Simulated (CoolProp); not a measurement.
A single-stage vapour-compression cycle with the fluid: evaporating at 194.15 K (dew point), condensing at 216.15 K (bubble point), superheat 2 K, subcooling 2 K, compressor efficiency 0.75, no pressure losses. The same conditions are run with several fluids, on thermodynamics alone (safety and materials aside).

Computed with CoolProp (reference Helmholtz-energy equation of state of each fluid (CHF3 (R23): Penoncello 2003; R22: Kamei 1995; ethylene: Smukala 2000; CF4 (R14): Platzer 1990; nitrous oxide: Lemmon 2006; C2F6 (R116): Lemmon 2006)). The equations of Platzer and Polt are older, rougher fits.

| fluid | cooling COP | pressure ratio | discharge temperature (K) | refrigerating effect (kJ/kg) | volumetric capacity (kJ/m³) |
|---|---|---|---|---|---|
| CHF3 (R23) | 5.97 | 2.96 | 254.4 | 213 | 1150 |
| R22 | 6.04 | 3.99 | 265.5 | 236 | 140 |
| ethylene | (withheld) | 2.36 | (withheld) | 394 | 2620 |
| CF4 (R14) | 4.78 | 2.13 | (withheld) | 72.8 | 6280 |
| nitrous oxide | 5.90 | 2.82 | 267.8 | 330 | (withheld) |
| C2F6 (R116) | 5.99 | 2.88 | (withheld) | (withheld) | 846 |

Task: Complete the blanks.

Result: 
- ethylene, cooling COP: 5.85
- ethylene, discharge temperature (K): 251.7
- CF4 (R14), discharge temperature (K): 235.3
- nitrous oxide, volumetric capacity (kJ/m³): 1600
- C2F6 (R116), discharge temperature (K): 225.9
- C2F6 (R116), refrigerating effect (kJ/kg): 99.2
